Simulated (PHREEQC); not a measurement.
PHREEQC input (ion-association model, wateq4f.dat):

```
SOLUTION 1
  temp 20
  units mol/kgw
  pH 7 charge
  S(-2) 0.013
  N(-3) 0.013
  Cl 0.02744
  Na 0.027
  Mn(2) 0.00022
END
```

Output:

```
Initial solution 1.

-----------------------------Solution composition------------------------------

	Elements           Molality       Moles

	Cl                2.744e-02   2.744e-02
	Mn(2)             2.200e-04   2.200e-04
	N(-3)             1.300e-02   1.300e-02
	Na                2.700e-02   2.700e-02
	S(-2)             1.300e-02   1.300e-02

----------------------------Description of solution----------------------------

                                       pH  =   8.200      Charge balance
                                       pe  =   4.000
                        Activity of water  =   0.999
                 Ionic strength (mol/kgw)  =   3.998e-02
                       Mass of water (kg)  =   1.000e+00
                 Total alkalinity (eq/kg)  =   1.300e-02
                       Temperature (°C)  =  20.00
                  Electrical balance (eq)  =  -1.248e-11
 Percent error, 100*(Cat-|An|)/(Cat+|An|)  =  -0.00
                               Iterations  =   5
                                  Total H  = 1.110774e+02
                                  Total O  = 5.550622e+01

----------------------------Distribution of species----------------------------

                                               Log       Log       Log    mole V
   Species          Molality    Activity  Molality  Activity     Gamma  cm³/mol

   OH-             1.300e-06   1.076e-06    -5.886    -5.968    -0.082     (0)
   H+              7.298e-09   6.303e-09    -8.137    -8.200    -0.064      0.00
   H2O             5.551e+01   9.986e-01     1.744    -0.001     0.000     18.05
Cl            2.744e-02
   Cl-             2.743e-02   2.273e-02    -1.562    -1.643    -0.082     (0)
   MnCl+           1.175e-05   9.859e-06    -4.930    -5.006    -0.076     (0)
   MnCl2           9.691e-08   9.781e-08    -7.014    -7.010     0.004     (0)
   MnCl3-          7.296e-10   6.122e-10    -9.137    -9.213    -0.076     (0)
H(0)          5.863e-28
   H2              2.932e-28   2.959e-28   -27.533   -27.529     0.004     (0)
Mn(2)         2.200e-04
   Mn+2            2.078e-04   1.065e-04    -3.682    -3.973    -0.290     (0)
   MnCl+           1.175e-05   9.859e-06    -4.930    -5.006    -0.076     (0)
   MnOH+           3.414e-07   2.865e-07    -6.467    -6.543    -0.076     (0)
   MnCl2           9.691e-08   9.781e-08    -7.014    -7.010     0.004     (0)
   MnCl3-          7.296e-10   6.122e-10    -9.137    -9.213    -0.076     (0)
   Mn(OH)3-        7.998e-15   6.712e-15   -14.097   -14.173    -0.076     (0)
N(-3)         1.300e-02
   NH4+            1.235e-02   1.031e-02    -1.908    -1.987    -0.078     (0)
   NH3             6.509e-04   6.509e-04    -3.186    -3.186     0.000     (0)
Na            2.700e-02
   Na+             2.700e-02   2.261e-02    -1.569    -1.646    -0.077     (0)
O(0)          2.150e-39
   O2              1.075e-39   1.085e-39   -38.969   -38.965     0.004     (0)
S(-2)         1.300e-02
   HS-             1.235e-02   1.022e-02    -1.908    -1.991    -0.082     (0)
   H2S             6.529e-04   6.589e-04    -3.185    -3.181     0.004     (0)
   S-2             2.787e-07   1.382e-07    -6.555    -6.860    -0.305     (0)

------------------------------Saturation indices-------------------------------

  Phase               SI** log IAP   log K(293 K,   1 atm)

  Birnessite       -6.77     36.83   43.60  MnO2
  H2(g)           -24.40    -27.53   -3.13  H2
  H2O(g)           -1.64     -0.00    1.64  H2O
  H2S(g)           -2.24     -3.18   -0.94  H2S
  Halite           -4.86     -3.29    1.57  NaCl
  Hausmannite      -0.61     61.68   62.29  Mn3O4
  Manganite        -0.71     24.63   25.34  MnOOH
  MnCl2:4H2O       -9.75     -7.26    2.49  MnCl2:4H2O
  MnS(Green)       -1.64      2.24    3.87  MnS
  NH3(g)           -5.06     -3.19    1.87  NH3
  Nsutite          -5.74     36.83   42.56  MnO2
  O2(g)           -36.11    -38.96   -2.85  O2
  Pyrochroite      -2.77     12.43   15.20  Mn(OH)2
  Pyrolusite       -5.37     36.83   42.19  MnO2
  Sulfur           16.27      1.14  -15.12  S

**For a gas, SI = log10(fugacity). Fugacity = pressure * phi / 1 atm.
  For ideal gases, phi = 1.
```

This is a speciation only: nothing precipitates in the calculation. Complexes and solids missing from the database can't appear. The polysulfide entries of wateq4f.dat were taken out for this run. Rows of some solids may be left out of the saturation table. The pe isn't typed and stays at its default of 4, so the indices of metals, sulfur and redox gases mean little.
